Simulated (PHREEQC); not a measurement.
Part of a PHREEQC output (ion-association model, wateq4f.dat) (species under 1e-09 mol/kgw left out):

```
Initial solution 1.

-----------------------------Solution composition------------------------------

	Elements           Molality       Moles

	Ca                2.100e-04   2.100e-04
	Mg                5.400e-02   5.400e-02
	Na                2.600e-03   2.600e-03
	S(6)              5.551e-02   5.551e-02

----------------------------Description of solution----------------------------

                                       pH  =   7.154      Charge balance
                                       pe  =   4.000
                        Activity of water  =   0.998
                 Ionic strength (mol/kgw)  =   1.387e-01
                       Mass of water (kg)  =   1.000e+00
                 Total alkalinity (eq/kg)  =  -4.261e-19
                       Temperature (°C)  =   5.00
                  Electrical balance (eq)  =   1.991e-14
 Percent error, 100*(Cat-|An|)/(Cat+|An|)  =   0.00
                               Iterations  =   6
                                  Total H  = 1.110124e+02
                                  Total O  = 5.572826e+01

----------------------------Distribution of species----------------------------

                                               Log       Log       Log    mole V
   Species          Molality    Activity  Molality  Activity     Gamma  cm³/mol

   H+              8.588e-08   7.012e-08    -7.066    -7.154    -0.088      0.00
   OH-             3.552e-08   2.638e-08    -7.450    -7.579    -0.129     (0)
   H2O             5.551e+01   9.984e-01     1.744    -0.001     0.000     18.02
Ca            2.100e-04
   Ca+2            1.238e-04   4.540e-05    -3.907    -4.343    -0.436     (0)
   CaSO4           8.621e-05   8.901e-05    -4.064    -4.051     0.014     (0)
Mg            5.400e-02
   Mg+2            3.365e-02   1.297e-02    -1.473    -1.887    -0.414     (0)
   MgSO4           2.035e-02   2.101e-02    -1.691    -1.678     0.014     (0)
   MgOH+           1.226e-07   9.674e-08    -6.911    -7.014    -0.103     (0)
Na            2.600e-03
   Na+             2.471e-03   1.902e-03    -2.607    -2.721    -0.114     (0)
   NaSO4-          1.291e-04   9.990e-05    -3.889    -4.000    -0.111     (0)
S(6)          5.551e-02
   SO4-2           3.495e-02   1.200e-02    -1.457    -1.921    -0.464     (0)
   MgSO4           2.035e-02   2.101e-02    -1.691    -1.678     0.014     (0)
   NaSO4-          1.291e-04   9.990e-05    -3.889    -4.000    -0.111     (0)
   CaSO4           8.621e-05   8.901e-05    -4.064    -4.051     0.014     (0)
   HSO4-           7.237e-08   5.501e-08    -7.140    -7.260    -0.119     (0)

------------------------------Saturation indices-------------------------------

  Phase               SI** log IAP   log K(278 K,   1 atm)

  Brucite          -5.85     12.42   18.27  Mg(OH)2
  Epsomite         -1.52     -3.81   -2.29  MgSO4:7H2O
  Gypsum           -1.66     -6.26   -4.60  CaSO4:2H2O
  H2(g)           -22.31    -25.37   -3.06  H2
  H2O(g)           -2.07     -0.00    2.06  H2O
  Mirabilite       -5.25     -7.37   -2.11  Na2SO4:10H2O
  O2(g)           -45.85    -48.57   -2.71  O2
  Portlandite     -14.47      9.96   24.43  Ca(OH)2
  Thenardite       -7.21     -7.36   -0.15  Na2SO4

**For a gas, SI = log10(fugacity). Fugacity = pressure * phi / 1 atm.
  For ideal gases, phi = 1.
```

Problem. What share of the S does its main species hold, and what mean charge does dissolved S carry?

Solution. SO4-2 holds 63 % of the S; over all its species the charge per S is -1.26.

Precipitation was switched off in this run. Species that the database lacks are ignored. At this temperature some constants are extrapolated from 25 °C, and those without enthalpy data are left unchanged. Rows of some solids may be left out of the saturation table. The pe isn't typed and stays at its default of 4, so the indices of metals, sulfur and redox gases mean little. Solids whose constants lack an enthalpy keep their 25 °C log K in the table.
